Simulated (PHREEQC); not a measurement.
Consider water at 92 °C with 0.011 mol/kgw CsF, 0.024 mol/kgw HI and 0.0047 mol/kgw H2SO4. Closed to the air; pH follows from the charge balance.

Model: ion-association model, wateq4f.dat, run in PHREEQC.

Q: The ionic strength comes out as 0.0304 mol/kgw. What activity coefficients do H+, HSO4-, HF2-, SO4-2, Cs+ get?

A: H+ 0.86, HSO4- 0.83, HF2- 0.82, SO4-2 0.48, Cs+ 0.83.

Precipitation was switched off in this run. Complexes and solids missing from the database can't appear. Away from 25 °C the constants follow the database's enthalpies or fits; those with neither stay at their 25 °C values.
